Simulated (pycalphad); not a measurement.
Source of the numbers: pycalphad with the COST 507 light-alloy database (1999); pressure 1 atm. The database dates from 1999; later assessments differ in places, in temperatures and in the compounds included. Kinetics are ignored, which matters at the lower temperatures.

Problem. How does the equilibrium phase assembly of Ti-29.7Si (at.%) change on cooling from 2600 K to 500 K?

Solution. 
| T (K) | phases above | phases below |
|---|---|---|
| 2289.0 | liquid | liquid + SI3TI5 |
| 1612.9 | liquid + SI3TI5 | bcc + SI3TI5 |
| 1443.2 | bcc + SI3TI5 | SI3TI5 + SITI3 |
Changes were sought between steps of 50 K, so a narrower field can be missed.

Database names, with the compositions (at.%) that they take in these runs: SI3TI5: Ti 63 Si 36; SITI3: Ti 75 Si 25.
